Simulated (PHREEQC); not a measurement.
Predominance of Cu at 10 °C: total Cu 1e-05 mol/kgw, P 0.001, in an inert sodium salt; pH is set by adding NaOH or an inert acid, and the ionic strength runs from 0.013 to 0.14 mol/kgw over the map. No CO2 enters from the air. The second axis is pe, inside the stability field of water, with full redox equilibrium. The run lets Tenorite, Cu3(PO4)2:3H2O, CuMetal, Cuprite precipitate or redissolve, and no other solid.  Each point names the form that holds most of the Cu.

The numbers come from PHREEQC with the ion-association model, wateq4f.dat.

Question: Which form predominates at each of these points? (1) pH 6, pe -1 (Eh -0.06 V); (2) pH 4, pe 9.5 (Eh 0.53 V); (3) pH 11, pe 3.5 (Eh 0.20 V); (4) pH 10, pe 8 (Eh 0.45 V); (5) pH 3, pe 15.5 (Eh 0.87 V); (6) pH 5, pe -1 (Eh -0.06 V).

Answer: (1) CuMetal (solid); (2) Cu+2; (3) Tenorite (solid); (4) Tenorite (solid); (5) Cu+2; (6) CuMetal (solid).

Phases and species missing from the database can't appear, and slow reactions may keep a real system off this map. H3PO4, which wateq4f.dat lacks, is added to it with the constant of phreeqc.dat. Constants without temperature data keep their 25 °C values here. The database has no phosphate complexes of Cu.
